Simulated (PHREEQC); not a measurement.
# Hard or scaling water: speciation

Consider water at 17 °C with 19 mmol/kgw SrCl2, 0.0075 mmol/kgw CO2 and 7.5 mmol/kgw MgSO4. Closed to the air; pH follows from the charge balance.

Model: ion-association model, wateq4f.dat, run in PHREEQC.

This is a speciation only: nothing precipitates in the calculation.

Question: What pH, ionic strength does the model give?

Answer: pH 5.83; ionic strength 0.0742 mol/kgw.

Question: In which forms is Mg present?

Answer: Mg+2 87 %, MgSO4 13 % of the Mg.

Examples of supersaturated solids here: Celestite. Others may be too.
